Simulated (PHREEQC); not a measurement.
NH3 is added in steps, without added water, to 1 kg of water holding 0.0019 mol/kgw H2SO4, 0.0007 mol/kgw CaCl2 and 0.025 mol/kgw MgCl2, at 20 °C. Oxygen is held at 0.21 atm. The system is closed to CO2. Nothing may precipitate in this run.

Base run: PHREEQC, ion-association model, wateq4f.dat. Each further column changes one thing. The table gives pH.

| NH3 added (mol) | base | diluted 100-fold with water | temperature from 20 to 85 °C | MgCl2 replaced by (CH3)4NCl at the same molality | solids may form |
|---|---|---|---|---|---|
| 0 | 2.51 | 4.43 | … | 2.51 | 2.51 |
| 0.001469 | 2.73 | 10.27 | 2.75 | 2.72 | 2.73 |
| 0.002644 | 3.03 | 10.42 | 3.06 | 3.03 | 3.03 |
| 0.004112 | 8.40 | 10.53 | … | 8.39 | 8.40 |
| 0.005287 | 9.08 | 10.59 | … | 9.07 | 9.08 |
| 0.006756 | 9.37 | 10.65 | 7.68 | 9.36 | 9.37 |
| 0.007931 | 9.51 | … | 7.81 | 9.51 | 9.51 |
| 0.0094 | 9.64 | … | … | 9.64 | 9.58 |

Q: What belongs in the gaps?

A: 
- 0, temperature from 20 to 85 °C: 2.54
- 0.004112, temperature from 20 to 85 °C: 6.72
- 0.005287, temperature from 20 to 85 °C: 7.39
- 0.007931, diluted 100-fold with water: 10.69
- 0.0094, diluted 100-fold with water: 10.73
- 0.0094, temperature from 20 to 85 °C: 7.94

In at least one series the solution becomes supersaturated in solids that the run did not let form, among them Brucite. Away from 25 °C the constants follow the database's enthalpies or fits; those with neither stay at their 25 °C values. (CH3)4N+ isn't in the database: it is added as a free cation with an ion size of 4 Å.  Solids allowed in the column 'solids may form': Gypsum, Brucite, Portlandite, Epsomite.
